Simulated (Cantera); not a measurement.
A perfectly stirred reactor is fed with C2H4 : O2 : N2 = 0.029 : 0.0021 : 1 (molar parts), at 1.70 bar; it is held at 1123 K, and followed from long to short residence time.

Cantera simulation using GRI-Mech 3.0 (53 species, 325 reactions); the numbers are that mechanism's predictions, not measurements. GRI-Mech 3.0 was tuned for natural gas; its chemistry of ethylene as a main component is partial and can be far from experiment. GRI-Mech 3.0 stops at C3 and has no aromatics, soot or wall deposition, so with more carbon than oxygen in the feed, carbon stays in small species such as C2H2 where larger ones or solid carbon would form.

Problem. What does this change do: pressure from 1.70 bar to 3.50 bar?

Solution. 
| quantity | before | after |
|---|---|---|
| x(C2H4) at τ = 1.20 s | 0.0159 | 0.0172 |
| x(O2) at τ = 1.20 s | 3.95e-5 | 2.69e-5 |
| x(H2) at τ = 1.20 s | 0.00879 | 0.00712 |
| x(CO) at τ = 1.20 s | 0.00349 | 0.00347 |
| x(H) at τ = 1.20 s | 2.21e-7 | 1.02e-7 |
| x(C2H4) at τ = 34.0 ms | 0.0233 | 0.0232 |
| x(O2) at τ = 34.0 ms | 0.000270 | 0.000189 |
| x(H2) at τ = 34.0 ms | 0.00342 | 0.00322 |
| x(CO) at τ = 34.0 ms | 0.00253 | 0.00264 |
| x(H) at τ = 34.0 ms | 8.03e-7 | 3.99e-7 |
